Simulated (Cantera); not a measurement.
Dilute partial oxidation

A perfectly stirred reactor is fed with 0.313 % C2H6, 1.86 % O2, 97.8 % N2, equivalence ratio 0.59, at 1.80 bar; it is held at 1525 K, and followed from long to short residence time.

Computed with Cantera and GRI-Mech 3.0 (53 species, 325 reactions).

| τ (s) | x C2H6 | x O2 | x O | x HO2 | x OH | x CH4 |
|---|---|---|---|---|---|---|
| 7.2 | 4.57e-8 | 0.00761 | 3.57e-6 | 6.19e-8 | 3.45e-5 | 4.89e-9 |
| 2.4 | 9.87e-8 | 0.00761 | 6.88e-6 | 1.24e-7 | 4.78e-5 | 6.92e-9 |
| 0.79 | 2.07e-7 | 0.00762 | 1.35e-5 | 2.45e-7 | 6.67e-5 | 1.09e-8 |
| 0.26 | 4.21e-7 | 0.00763 | 2.67e-5 | 4.62e-7 | 9.34e-5 | 2.02e-8 |
| 0.087 | 8.18e-7 | 0.00766 | 5.19e-5 | 8.01e-7 | 0.000130 | 4.67e-8 |
| 0.029 | 1.55e-6 | 0.00773 | 9.82e-5 | 1.27e-6 | 0.000179 | 1.31e-7 |
| 0.0095 | 2.96e-6 | 0.00789 | 0.000178 | 1.83e-6 | 0.000242 | 4.13e-7 |
| 0.0032 | 5.71e-6 | 0.00818 | 0.000294 | 2.43e-6 | 0.000314 | 1.27e-6 |
| 0.0010 | 1.27e-5 | 0.00876 | 0.000425 | 3.24e-6 | 0.000391 | 4.20e-6 |
| 0.00035 | 3.24e-5 | 0.00969 | 0.000433 | 4.63e-6 | 0.000427 | 1.40e-5 |
| 0.00012 | 0.000170 | 0.0122 | 0.000151 | 1.08e-5 | 0.000262 | 9.21e-5 |
x: mole fraction; the columns are a selection and need not sum to one.
